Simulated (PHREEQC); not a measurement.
Part of a PHREEQC output (ion-association model, phreeqc.dat) (species under 1e-09 mol/kgw left out):

```
Initial solution 1.

-----------------------------Solution composition------------------------------

	Elements           Molality       Moles

	B                 1.800e-03   1.800e-03
	Cl                2.700e-04   2.700e-04
	F                 9.176e-02   9.176e-02
	Si                9.300e-05   9.300e-05

----------------------------Description of solution----------------------------

                                       pH  =   2.038      Charge balance
                                       pe  =   4.000
    Specific Conductance (µS/cm,  25°C)  = 3593
                        Density (g/cm³)  =   0.99793
                               Volume (L)  =   1.00394
                        Activity of water  =   0.998
                 Ionic strength (mol/kgw)  =   1.012e-02
                       Mass of water (kg)  =   1.000e+00
                 Total alkalinity (eq/kg)  =  -9.203e-02
                       Temperature (°C)  =  25.00
                  Electrical balance (eq)  =  -4.794e-14
 Percent error, 100*(Cat-|An|)/(Cat+|An|)  =  -0.00
                               Iterations  =  15
                                  Total H  = 1.110987e+02
                                  Total O  = 5.550623e+01

----------------------------Distribution of species----------------------------

                                               Log       Log       Log    mole V
   Species          Molality    Activity  Molality  Activity     Gamma  cm³/mol

   H+              1.003e-02   9.157e-03    -1.999    -2.038    -0.040      0.00
   H2O             5.551e+01   9.984e-01     1.744    -0.001     0.000     18.07
B             1.800e-03
   BF4-            1.791e-03   1.614e-03    -2.747    -2.792    -0.045     (0)
   BF3OH-          8.815e-06   7.946e-06    -5.055    -5.100    -0.045     (0)
   BF2(OH)2-       1.612e-07   1.453e-07    -6.793    -6.838    -0.045     (0)
   H3BO3           1.253e-08   1.256e-08    -7.902    -7.901     0.001     39.23
Cl            2.700e-04
   Cl-             2.700e-04   2.431e-04    -3.569    -3.614    -0.046     18.14
F             9.176e-02
   HF              7.451e-02   7.468e-02    -1.128    -1.127     0.001     12.50
   F-              6.045e-03   5.438e-03    -2.219    -2.265    -0.046     -1.25
   BF4-            1.791e-03   1.614e-03    -2.747    -2.792    -0.045     (0)
   HF2-            1.729e-03   1.558e-03    -2.762    -2.807    -0.045     22.13
   SiF6-2          9.300e-05   6.199e-05    -4.032    -4.208    -0.176     42.83
   BF3OH-          8.815e-06   7.946e-06    -5.055    -5.100    -0.045     (0)
   BF2(OH)2-       1.612e-07   1.453e-07    -6.793    -6.838    -0.045     (0)
Si            9.300e-05
   SiF6-2          9.300e-05   6.199e-05    -4.032    -4.208    -0.176     42.83

------------------------------Saturation indices-------------------------------

  Phase               SI** log IAP   log K(298 K,   1 atm)

  Chalcedony       -9.10    -12.65   -3.55  SiO2
  H2(g)           -12.13    -15.23   -3.10  H2
  H2O(g)           -1.50     -0.00    1.50  H2O
  O2(g)           -59.04    -61.93   -2.89  O2
  Quartz           -8.67    -12.65   -3.98  SiO2
  SiO2(a)          -9.94    -12.65   -2.71  SiO2

**For a gas, SI = log10(fugacity). Fugacity = pressure * phi / 1 atm.
  For ideal gases, phi = 1.
```

Q: What share of the F does its main species hold, and what mean charge does dissolved F carry?

A: HF holds 81 % of the F; over all its species the charge per F is -0.11.

This is a speciation only: nothing precipitates in the calculation. SiF6-2 is the database's only silicon fluoride. Real BF4- forms and hydrolyses slowly; the run takes it at equilibrium. Rows of some solids may be left out of the saturation table. The pe isn't typed and stays at its default of 4, so the indices of metals, sulfur and redox gases mean little. The printed conductance leaves out ions that have no diffusion coefficient in the database.
